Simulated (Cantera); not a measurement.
An isothermal, constant-pressure homogeneous reactor starts with CH₄ : CO₂ : N₂ = 1 : 2.3 : 0.042 (molar parts), at 1525 K and 1650 Torr.

Detailed kinetics in Cantera: GRI-Mech 3.0 (53 species, 325 reactions).

Predict: x(CH₄) at 3.00 s; x(CO₂) at 3.00 s; x(CH₂O) at 3.00 s; x(C₂H₄) at 3.00 s; x(OH) at 3.00 s; x(H) at 3.00 s.


- x(CH₄) at 3.00 s = 0.0236 (gas-phase equilibrium 7.94e-7)
- x(CO₂) at 3.00 s = 0.199 (gas-phase equilibrium 0.108)
- x(CH₂O) at 3.00 s = 9.88e-7 (gas-phase equilibrium 1.17e-7)
- x(C₂H₄) at 3.00 s = 0.00287 (gas-phase equilibrium 2.63e-12)
- x(OH) at 3.00 s = 2.51e-7 (gas-phase equilibrium 1.38e-7)
- x(H) at 3.00 s = 6.07e-6 (gas-phase equilibrium 7.85e-6)
